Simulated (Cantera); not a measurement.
A perfectly stirred reactor is fed with 0.479 % C₂H₆, 3.74 % O₂, 95.8 % N₂, at 2.90 bar; it is held at 1275 K, and followed from long to short residence time.

Cantera simulation using GRI-Mech 3.0 (53 species, 325 reactions); the numbers are that mechanism's predictions, not measurements. The temperature is held fixed by assumption; the heat of reaction is taken as removed at once.

One state of this run: x C₂H₆ = 3.26e-6; x O₂ = 0.0207; x NO = 3.80e-7; x CH₄ = 1.61e-7; x H₂ = 6.55e-6; x H₂O = 0.0143. x: mole fraction; the columns are a selection and need not sum to one.

Question: Which value of τ (s) does it belong to?
A) 0.086
B) 0.0080
C) 2.0
D) 0.19

Answer: D, 0.19
